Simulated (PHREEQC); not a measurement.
Part of a PHREEQC output (ion-association model, phreeqc.dat) (species under 1e-09 mol/kgw left out):

```
Initial solution 1.

-----------------------------Solution composition------------------------------

	Elements           Molality       Moles

	Ca                1.700e-03   1.700e-03
	Cl                1.100e-01   1.100e-01
	Na                1.196e-01   1.196e-01
	P                 4.800e-03   4.800e-03
	S(6)              1.700e-03   1.700e-03

----------------------------Description of solution----------------------------

                                       pH  =   8.357      Charge balance
                                       pe  =   4.000
    Specific Conductance (µS/cm,  10°C)  = 8396
                        Density (g/cm³)  =   1.00528
                               Volume (L)  =   1.00205
                        Activity of water  =   0.996
                 Ionic strength (mol/kgw)  =   1.281e-01
                       Mass of water (kg)  =   1.000e+00
                 Total alkalinity (eq/kg)  =   4.800e-03
                       Temperature (°C)  =  10.00
                  Electrical balance (eq)  =   2.766e-14
 Percent error, 100*(Cat-|An|)/(Cat+|An|)  =   0.00
                               Iterations  =   9
                                  Total H  = 1.110172e+02
                                  Total O  = 5.553222e+01

----------------------------Distribution of species----------------------------

                                               Log       Log       Log    mole V
   Species          Molality    Activity  Molality  Activity     Gamma  cm³/mol

   OH-             8.918e-07   6.664e-07    -6.050    -6.176    -0.127     -4.61
   H+              5.370e-09   4.396e-09    -8.270    -8.357    -0.087      0.00
   H2O             5.551e+01   9.960e-01     1.744    -0.002     0.000     18.02
Ca            1.700e-03
   Ca+2            1.265e-03   4.710e-04    -2.898    -3.327    -0.429    -17.77
   CaHPO4          2.606e-04   2.684e-04    -3.584    -3.571     0.013     (0)
   CaPO4-          1.380e-04   1.073e-04    -3.860    -3.970    -0.109     (0)
   CaSO4           3.545e-05   3.652e-05    -4.450    -4.438     0.013      6.79
   CaH2PO4+        1.235e-06   9.605e-07    -5.908    -6.018    -0.109     (0)
   CaOH+           2.292e-08   1.771e-08    -7.640    -7.752    -0.112     (0)
Cl            1.100e-01
   Cl-             1.100e-01   8.287e-02    -0.959    -1.082    -0.123     17.64
Na            1.196e-01
   Na+             1.190e-01   9.234e-02    -0.924    -1.035    -0.110     -2.00
   NaHPO4-         3.234e-04   2.514e-04    -3.490    -3.600    -0.109     41.18
   NaSO4-          2.643e-04   2.055e-04    -3.578    -3.687    -0.109     16.75
P             4.800e-03
   HPO4-2          3.937e-03   1.396e-03    -2.405    -2.855    -0.450      8.08
   NaHPO4-         3.234e-04   2.514e-04    -3.490    -3.600    -0.109     41.18
   CaHPO4          2.606e-04   2.684e-04    -3.584    -3.571     0.013     (0)
   H2PO4-          1.389e-04   1.080e-04    -3.857    -3.966    -0.109     33.90
   CaPO4-          1.380e-04   1.073e-04    -3.860    -3.970    -0.109     (0)
   PO4-3           1.295e-06   1.044e-07    -5.888    -6.981    -1.093    -19.75
   CaH2PO4+        1.235e-06   9.605e-07    -5.908    -6.018    -0.109     (0)
S(6)          1.700e-03
   SO4-2           1.400e-03   4.908e-04    -2.854    -3.309    -0.455     12.81
   NaSO4-          2.643e-04   2.055e-04    -3.578    -3.687    -0.109     16.75
   CaSO4           3.545e-05   3.652e-05    -4.450    -4.438     0.013      6.79

------------------------------Saturation indices-------------------------------

  Phase               SI** log IAP   log K(283 K,   1 atm)

  Gypsum           -2.05     -6.64   -4.59  CaSO4:2H2O
  H2(g)           -24.74    -27.80   -3.05  H2
  H2O(g)           -1.91     -0.00    1.91  H2O
  Halite           -3.67     -2.12    1.56  NaCl
  Hydroxyapatite   10.24      8.23   -2.02  Ca5(PO4)3OH
  O2(g)           -39.12    -41.89   -2.77  O2

**For a gas, SI = log10(fugacity). Fugacity = pressure * phi / 1 atm.
  For ideal gases, phi = 1.
```

Question: What share of the Ca does its main species hold, and what mean charge does dissolved Ca carry?

Answer: Ca+2 holds 74 % of the Ca; over all its species the charge per Ca is 1.41.

No solid was allowed to form. Saturation is exceeded, for instance for Hydroxyapatite; the values hold only as long as no solid forms. Away from 25 °C the constants follow the database's enthalpies or fits; those with neither stay at their 25 °C values. Rows of some solids may be left out of the saturation table. The pe isn't typed and stays at its default of 4, so the indices of metals, sulfur and redox gases mean little. Solids whose constants lack an enthalpy keep their 25 °C log K in the table.
